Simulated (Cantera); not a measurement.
Input: 1 mol HF, 0.053 mol SO2, equilibrated at 53.0 bar.

Equilibrium computed with Cantera from the NASA thermochemical tables; the gas is ideal and each condensed phase is pure. Candidate condensed phases: H2O, H2SO4, S; 43 gas species. The ideal-gas law is rough above about 30 bar. Equilibrium is a limit: real reactors are often held back by kinetics, nucleation or transport. All values below are at 825 K.

Base state: HF 0.945, SO2 0.0505, H2F2 0.00394, H2O 2.74e-5, SO2F2 1.72e-5, H3F3 1.24e-5 (mole fractions); condensed: gas only.

Problem. What changes in the equilibrium state with this change: SO2 from 0.053 to 0.53 mol?

Solution. 
| species | before | after |
|---|---|---|
| HF | 0.945 | 0.651 |
| SO2 | 0.0505 | 0.347 |
| H2F2 | 0.00394 | 0.00187 |
| H3F3 | 1.24e-5 | 4.05e-6 |
| SO2F2 | 1.72e-5 | 4.13e-5 |
| S2F2 (SSF2) | 5.64e-6 | 1.29e-5 |
| H2O | 2.74e-5 | 6.08e-5 |
The tables' values for S2F2 (SSF2) are old estimates; treat these amounts as uncertain.
